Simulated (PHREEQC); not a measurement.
PHREEQC input (ion-association model, wateq4f.dat):

```
SOLUTION 1
  temp 90
  units mmol/kgw
  pH 7 charge
  Cl 5.25
  Fe(3) 1.75
END
```

Output (species under 1e-10 mol/kgw left out):

```
Initial solution 1.

-----------------------------Solution composition------------------------------

	Elements           Molality       Moles

	Cl                5.250e-03   5.250e-03
	Fe(3)             1.750e-03   1.750e-03

----------------------------Description of solution----------------------------

                                       pH  =   2.641      Charge balance
                                       pe  =   4.000
                        Activity of water  =   1.000
                 Ionic strength (mol/kgw)  =   6.282e-03
                       Mass of water (kg)  =   1.000e+00
                 Total alkalinity (eq/kg)  =  -3.500e-03
                       Temperature (°C)  =  90.00
                  Electrical balance (eq)  =   1.222e-14
 Percent error, 100*(Cat-|An|)/(Cat+|An|)  =   0.00
                               Iterations  =  10
                                  Total H  = 1.110174e+02
                                  Total O  = 5.550871e+01

----------------------------Distribution of species----------------------------

                                               Log       Log       Log    mole V
   Species          Molality    Activity  Molality  Activity     Gamma  cm³/mol

   H+              2.490e-03   2.285e-03    -2.604    -2.641    -0.037      0.00
   OH-             1.791e-10   1.624e-10    -9.747    -9.789    -0.042     (0)
   H2O             5.551e+01   9.998e-01     1.744    -0.000     0.000     18.66
Cl            5.250e-03
   Cl-             5.239e-03   4.753e-03    -2.281    -2.323    -0.042     (0)
   FeCl+2          1.113e-05   7.639e-06    -4.953    -5.117    -0.163     (0)
   FeCl2+          3.290e-08   2.988e-08    -7.483    -7.525    -0.042     (0)
Fe(3)         1.750e-03
   FeOH+2          9.341e-04   6.411e-04    -3.030    -3.193    -0.163     (0)
   Fe(OH)2+        7.717e-04   7.030e-04    -3.113    -3.153    -0.040     (0)
   Fe+3            2.125e-05   9.804e-06    -4.673    -5.009    -0.336     (0)
   FeCl+2          1.113e-05   7.639e-06    -4.953    -5.117    -0.163     (0)
   Fe2(OH)2+4      5.701e-06   1.219e-06    -5.244    -5.914    -0.670     (0)
   Fe(OH)3         4.051e-07   4.057e-07    -6.392    -6.392     0.001     (0)
   FeCl2+          3.290e-08   2.988e-08    -7.483    -7.525    -0.042     (0)
   Fe3(OH)4+5      1.450e-08   1.302e-09    -7.839    -8.885    -1.047     (0)

------------------------------Saturation indices-------------------------------

  Phase               SI** log IAP   log K(363 K,   1 atm)

  Fe(OH)2.7Cl.3     4.47      1.43   -3.04  Fe(OH)2.7Cl0.3
  Fe(OH)3(a)       -1.98      2.91    4.89  Fe(OH)3
  Goethite          5.81      2.91   -2.90  FeOOH
  H2(g)           -13.28    -16.66   -3.38  H2
  H2O(g)           -0.13     -0.00    0.13  H2O
  Hematite         13.88      5.83   -8.05  Fe2O3
  Maghemite        -0.56      5.83    6.39  Fe2O3
  O2(g)           -38.72    -41.83   -3.11  O2

**For a gas, SI = log10(fugacity). Fugacity = pressure * phi / 1 atm.
  For ideal gases, phi = 1.
```

This is a speciation only: nothing precipitates in the calculation. Examples of supersaturated solids here: Hematite (slow to form), Goethite (slow to form). Others may be too. Species that the database lacks are ignored. Away from 25 °C the constants follow the database's enthalpies or fits; those with neither stay at their 25 °C values. Rows of some solids may be left out of the saturation table. The pe isn't typed and stays at its default of 4, so the indices of metals, sulfur and redox gases mean little. Solids whose constants lack an enthalpy keep their 25 °C log K in the table.
